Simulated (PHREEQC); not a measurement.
Part of a PHREEQC output (ion-association model, phreeqc.dat) (species under 1e-09 mol/kgw left out):

```
Initial solution 1.

-----------------------------Solution composition------------------------------

	Elements           Molality       Moles

	Cl                3.200e-02   3.200e-02
	Cu(2)             4.000e-02   4.000e-02
	K                 1.500e-04   1.500e-04
	Mg                1.600e-02   1.600e-02
	S(6)              4.015e-02   4.015e-02

----------------------------Description of solution----------------------------

                                       pH  =   4.123      Charge balance
                                       pe  =   4.000
    Specific Conductance (µS/cm,  20°C)  = 6135
                        Density (g/cm³)  =   1.00591
                               Volume (L)  =   1.00200
                        Activity of water  =   0.998
                 Ionic strength (mol/kgw)  =   1.308e-01
                       Mass of water (kg)  =   1.000e+00
                 Total alkalinity (eq/kg)  =  -1.500e-04
                       Temperature (°C)  =  20.00
                  Electrical balance (eq)  =   2.446e-13
 Percent error, 100*(Cat-|An|)/(Cat+|An|)  =   0.00
                               Iterations  =   8
                                  Total H  = 1.110126e+02
                                  Total O  = 5.566682e+01

----------------------------Distribution of species----------------------------

                                               Log       Log       Log    mole V
   Species          Molality    Activity  Molality  Activity     Gamma  cm³/mol

   H+              9.245e-05   7.541e-05    -4.034    -4.123    -0.088      0.00
   H2O             5.551e+01   9.982e-01     1.744    -0.001     0.000     18.05
Cl            3.200e-02
   Cl-             3.135e-02   2.348e-02    -1.504    -1.629    -0.126     18.20
   CuCl+           6.361e-04   4.780e-04    -3.196    -3.321    -0.124      2.38
   CuCl2           5.535e-06   5.704e-06    -5.257    -5.244     0.013     24.79
Cu(2)         4.000e-02
   Cu+2            2.597e-02   9.704e-03    -1.586    -2.013    -0.428    -25.87
   CuSO4           1.338e-02   1.379e-02    -1.873    -1.860     0.013     12.42
   CuCl+           6.361e-04   4.780e-04    -3.196    -3.321    -0.124      2.38
   CuCl2           5.535e-06   5.704e-06    -5.257    -5.244     0.013     24.79
   CuOH+           1.709e-06   1.284e-06    -5.767    -5.891    -0.124     (0)
   Cu2(OH)2+2      1.251e-06   4.358e-07    -5.903    -6.361    -0.458     (0)
   Cu(OH)2         3.447e-08   3.552e-08    -7.463    -7.449     0.013     (0)
K             1.500e-04
   K+              1.436e-04   1.071e-04    -3.843    -3.970    -0.127      9.10
   KSO4-           6.419e-06   4.965e-06    -5.193    -5.304    -0.112     34.26
Mg            1.600e-02
   Mg+2            1.032e-02   3.951e-03    -1.987    -2.403    -0.417    -20.90
   MgSO4           5.685e-03   5.859e-03    -2.245    -2.232     0.013      5.63
S(6)          4.015e-02
   SO4-2           2.101e-02   7.210e-03    -1.677    -2.142    -0.465     14.99
   CuSO4           1.338e-02   1.379e-02    -1.873    -1.860     0.013     12.42
   MgSO4           5.685e-03   5.859e-03    -2.245    -2.232     0.013      5.63
   HSO4-           6.183e-05   4.750e-05    -4.209    -4.323    -0.114     40.20
   KSO4-           6.419e-06   4.965e-06    -5.193    -5.304    -0.112     34.26

------------------------------Saturation indices-------------------------------

  Phase               SI** log IAP   log K(293 K,   1 atm)

  H2(g)           -16.29    -19.37   -3.09  H2
  H2O(g)           -1.63     -0.00    1.63  H2O
  O2(g)           -52.42    -55.28   -2.85  O2
  Sylvite          -6.47     -5.60    0.87  KCl

**For a gas, SI = log10(fugacity). Fugacity = pressure * phi / 1 atm.
  For ideal gases, phi = 1.
```

Problem. What share of the Cl does its main species hold, and what mean charge does dissolved Cl carry?

Solution. Cl- holds 98 % of the Cl; over all its species the charge per Cl is -0.96.

No solid was allowed to form. Species that the database lacks are ignored. Rows of some solids may be left out of the saturation table. The pe isn't typed and stays at its default of 4, so the indices of metals, sulfur and redox gases mean little.
